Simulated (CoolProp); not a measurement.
A single-stage vapour-compression cycle with the fluid: evaporating at 207.15 K (dew point), condensing at 253.15 K (bubble point), superheat 8 K, subcooling 0 K, compressor efficiency 0.7, no pressure losses. The same conditions are run with several fluids, on thermodynamics alone (safety and materials aside).

Computed with CoolProp (reference Helmholtz-energy equation of state of each fluid (ethane: Bücker 2006; R1234yf: Lemmon 2022; hydrogen sulfide: Lemmon 2006; nitrous oxide: Lemmon 2006; propane: Lemmon 2009; R134a: Tillner-Roth 1994)).

```
fluid             cooling COP  pressure ratio  discharge temperature (K)  refrigerating effect (kJ/kg)  volumetric capacity (kJ/m³)
----------------  -----------  --------------  -------------------------  ----------------------------  ---------------------------
ethane                   2.42            4.79                      312.1                           342                         1820
R1234yf                  2.60            10.4                      290.0                           150                          140
hydrogen sulfide         2.49            7.27                      404.1                           469                          683
nitrous oxide            2.38            5.46                      353.8                           270                         2300
propane                  2.64            7.95                      307.9                           357                          274
R134a                    2.62            12.5                      311.1                           189                          116
```
